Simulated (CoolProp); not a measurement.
The fluid at 380.2 K and 0.201 MPa is compressed adiabatically to 0.395 MPa with isentropic efficiency 0.8. The same conditions are run with several fluids, on thermodynamics alone (safety and materials aside).

The numbers come from the reference Helmholtz-energy equation of state of each fluid (CH2F2 (R32): Tillner-Roth 1997; propyne: Polt 1992; 1-butene: Lemmon 2005; R22: Kamei 1995) in CoolProp. The equations of Platzer and Polt are older, rougher fits.

| fluid | work (kJ/kg) | final temperature (K) | final density (kg/m³) |
|---|---|---|---|
| CH2F2 (R32) | 53.7 | 434.9 | 5.75 |
| propyne | 68.1 | 419.1 | 4.64 |
| 1-butene | 47.4 | 406.9 | 6.82 |
| R22 | 31.8 | 423.0 | 9.88 |
